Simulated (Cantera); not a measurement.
Standard-state values (1 bar) from the NASA 1993 polynomials, evaluated with Cantera. Values are per mole of reaction as written; species without (g) are pure solids or liquids, kept so even where they would boil at 1 bar. ZrN: taken at fixed stoichiometry.

6 ZrN + 5 O3(g) ⇌ 3 N2O(g) + 6 ZrO2, with ΔH° = -4857.5 kJ and ΔS° = -466.2 J/K at 300 K.

Q: How far is the shortcut ΔG° ≈ ΔH°(300 K) − T·ΔS°(300 K) from the full temperature-dependent value at 2000, 2025, 2050, 2075, 2100 K?

A: 
| T (K) | shortcut (kJ) | full (kJ) | difference (kJ) | difference in log10 K | condensed phases |
|---|---|---|---|---|---|
| 2000 | -3925.2 | -3982.9 | 57.8 | -1.51 | ZrN(s), ZrO2(tetragonal) |
| 2025 | -3913.5 | -3972.6 | 59.1 | -1.52 | ZrN(s), ZrO2(tetragonal) |
| 2050 | -3901.8 | -3962.2 | 60.3 | -1.54 | ZrN(s), ZrO2(tetragonal) |
| 2075 | -3890.2 | -3951.7 | 61.5 | -1.55 | ZrN(s), ZrO2(tetragonal) |
| 2100 | -3878.5 | -3941.3 | 62.8 | -1.56 | ZrN(s), ZrO2(tetragonal) |
The shortcut ignores heat capacities and the phase changes listed.
